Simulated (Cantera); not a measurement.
A Cantera script and what it prints.

```python
import numpy as np
import cantera as ct

gas_names = """
    F FO FO2 F2 F2O FS2F,fluorodisu O O2 O3 S SF SF2 SF3 SF4 SF5 SF6 SO SOF2 SO2 SO2F2 SO3 S2
    S2F2,thiothiony S2O S8
""".split()
cond_names = """
    S(cr1) S(cr2) S(L)
""".split()


# ... load() reads the species with a 1 bar reference pressure and builds the phases ...
atoms = {
    'SF6': {'S': 1, 'F': 6},
    'O2': {'O': 2},
    'SO2': {'S': 1, 'O': 2},
}
top_T = {}  # K; cautious upper limits of use, not melting points


# ... equilibrate(T, P, feed) seeds the gas with the atoms and calls Mixture.equilibrate('TP', solver="vcs", rtol=1e-11, max_steps=5000) ...
results = []
feed = {'SF6': 1, 'O2': 2.8, 'SO2': 0.059}  # mol
T = 550  # K
P = 10000  # Pa
mix = equilibrate(T, P, feed)
results.append((T, P, feed, dict(zip(mix.species_names, mix.species_moles))))
x = sorted(zip(gas.X, gas.species_names), reverse=True)
print(f"T = {T:g} K  P = {P:g} Pa  gas = {mix.phase_moles(0):.4g} mol")
print("   x: " + "  ".join(f"{s} {v:.3e}" for v, s in x if v > 0.001))
print("   condensed (mol): " + ("  ".join(f"{mix.phase(i).name} {mix.phase_moles(i):.4g}"
      for i in range(1, mix.n_phases) if mix.phase_moles(i) > 1e-12) or "none"))
```

Result:

```
T = 550 K  P = 10000 Pa  gas = 3.83 mol
   x: O2 7.235e-01  SF6 2.534e-01  SO2F2 2.311e-02
   condensed (mol): none
```

Cantera equilibrium calculation (NASA polynomials, part measured and part estimated; ideal gas, pure solids and liquids).
